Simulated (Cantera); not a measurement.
Cantera with NASA thermochemical tables; ideal gases at 1 bar, condensed phases pure. Values are per mole of reaction as written; species without (g) are pure solids or liquids, kept so even where they would boil at 1 bar.

2 Cl(g) + Fe ⇌ FeCl2(g)

```
T (K)  ΔH° (kJ)  ΔS° (J/K)  ΔG° (kJ)  log10 K
-----  --------  ---------  --------  -------
398           ?          ?         ?        ?
448           ?          ?         ?        ?
498      -386.2      -65.1    -353.8    37.11
548      -387.0      -66.6    -350.5    33.41
598      -387.8      -68.0    -347.2    30.32
648      -388.7      -69.3    -343.7    27.71
698      -389.5      -70.6    -340.2    25.46
748      -390.5      -71.9    -336.7    23.51
```

Some entries are withheld; supply them.


- 398, ΔH° (kJ): -384.8
- 398, ΔS° (J/K): -61.9
- 398, ΔG° (kJ): -360.2
- 398, log10 K: 47.27
- 448, ΔH° (kJ): -385.5
- 448, ΔS° (J/K): -63.5
- 448, ΔG° (kJ): -357.0
- 448, log10 K: 41.63
